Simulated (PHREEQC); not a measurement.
Dissolve 0.0019 mol Ca(OH)2, 0.0014 mol Na2SeO3 and 0.00032 mol H2SO4 per kg of water at 72 °C. Closed to the air; pH follows from the charge balance.

Equilibrium calculation in PHREEQC: ion-association model, wateq4f.dat.

**Question.** Give the saturation index SI = log(IAP/K) of Portlandite (Ca(OH)2), Gypsum (CaSO4:2H2O), before anything precipitates. Which could form?

**Answer.** Portlandite -2.19; Gypsum -2.00. All of them are undersaturated. (pH 10.22.)

Constants without temperature data keep their 25 °C values here.
